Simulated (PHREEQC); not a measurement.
Part of a PHREEQC output (ion-association model, phreeqc.dat) (species under 1e-09 mol/kgw left out):

```
Initial solution 1.

-----------------------------Solution composition------------------------------

	Elements           Molality       Moles

	B                 3.000e-02   3.000e-02
	Cu(2)             1.500e-02   1.500e-02
	F                 1.200e-01   1.200e-01
	N(5)              3.080e-01   3.080e-01
	Na                2.000e-01   2.000e-01
	S(6)              1.000e-01   1.000e-01

----------------------------Description of solution----------------------------

                                       pH  =   0.760      Charge balance
                                       pe  =   4.000
    Specific Conductance (µS/cm,  25°C)  = 84419
                        Density (g/cm³)  =   1.02138
                               Volume (L)  =   1.01562
                        Activity of water  =   0.985
                 Ionic strength (mol/kgw)  =   4.788e-01
                       Mass of water (kg)  =   1.000e+00
                 Total alkalinity (eq/kg)  =  -3.980e-01
                       Temperature (°C)  =  25.00
                  Electrical balance (eq)  =   8.517e-12
 Percent error, 100*(Cat-|An|)/(Cat+|An|)  =   0.00
                               Iterations  =   9
                                  Total H  = 1.113384e+02
                                  Total O  = 5.683922e+01

----------------------------Distribution of species----------------------------

                                               Log       Log       Log    mole V
   Species          Molality    Activity  Molality  Activity     Gamma  cm³/mol

   H+              2.271e-01   1.739e-01    -0.644    -0.760    -0.116      0.00
   H2O             5.551e+01   9.849e-01     1.744    -0.007     0.000     18.07
B             3.000e-02
   BF4-            2.648e-02   1.939e-02    -1.577    -1.712    -0.135     (0)
   H3BO3           2.704e-03   3.020e-03    -2.568    -2.520     0.048     39.23
   BF3OH-          7.400e-04   5.419e-04    -3.131    -3.266    -0.135     (0)
   BF2(OH)2-       7.685e-05   5.627e-05    -4.114    -4.250    -0.135     (0)
   BF(OH)3-        8.166e-08   5.980e-08    -7.088    -7.223    -0.135     (0)
Cu(2)         1.500e-02
   Cu+2            1.296e-02   3.278e-03    -1.887    -2.484    -0.597    -25.46
   CuSO4           2.032e-03   2.269e-03    -2.692    -2.644     0.048     13.09
   CuF+            4.051e-06   2.967e-06    -5.392    -5.528    -0.135     (0)
F             1.200e-01
   BF4-            2.648e-02   1.939e-02    -1.577    -1.712    -0.135     (0)
   HF              1.162e-02   1.297e-02    -1.935    -1.887     0.048     12.50
   BF3OH-          7.400e-04   5.419e-04    -3.131    -3.266    -0.135     (0)
   F-              7.821e-05   4.974e-05    -4.107    -4.303    -0.197     -0.69
   BF2(OH)2-       7.685e-05   5.627e-05    -4.114    -4.250    -0.135     (0)
   CuF+            4.051e-06   2.967e-06    -5.392    -5.528    -0.135     (0)
   NaF             3.618e-06   4.039e-06    -5.442    -5.394     0.048      7.26
   HF2-            3.381e-06   2.476e-06    -5.471    -5.606    -0.135     22.68
   BF(OH)3-        8.166e-08   5.980e-08    -7.088    -7.223    -0.135     (0)
N(5)          3.080e-01
   NO3-            3.080e-01   1.900e-01    -0.511    -0.721    -0.210     30.15
Na            2.000e-01
   Na+             1.965e-01   1.411e-01    -0.707    -0.850    -0.144     -0.65
   NaSO4-          3.454e-03   2.398e-03    -2.462    -2.620    -0.158     19.93
   NaF             3.618e-06   4.039e-06    -5.442    -5.394     0.048      7.26
S(6)          1.000e-01
   HSO4-           7.829e-02   5.733e-02    -1.106    -1.242    -0.135     40.86
   SO4-2           1.622e-02   3.391e-03    -1.790    -2.470    -0.680     17.00
   NaSO4-          3.454e-03   2.398e-03    -2.462    -2.620    -0.158     19.93
   CuSO4           2.032e-03   2.269e-03    -2.692    -2.644     0.048     13.09

------------------------------Saturation indices-------------------------------

  Phase               SI** log IAP   log K(298 K,   1 atm)

  H2(g)            -9.57    -12.67   -3.10  H2
  H2O(g)           -1.51     -0.01    1.50  H2O
  O2(g)           -64.16    -67.05   -2.89  O2

**For a gas, SI = log10(fugacity). Fugacity = pressure * phi / 1 atm.
  For ideal gases, phi = 1.
```

Question: What share of the S does its main species hold, and what mean charge does dissolved S carry?

Answer: HSO4- holds 78 % of the S; over all its species the charge per S is -1.14.

No solid was allowed to form. Real BF4- forms and hydrolyses slowly; the run takes it at equilibrium. Rows of some solids may be left out of the saturation table. The pe isn't typed and stays at its default of 4, so the indices of metals, sulfur and redox gases mean little. The printed conductance leaves out ions that have no diffusion coefficient in the database.
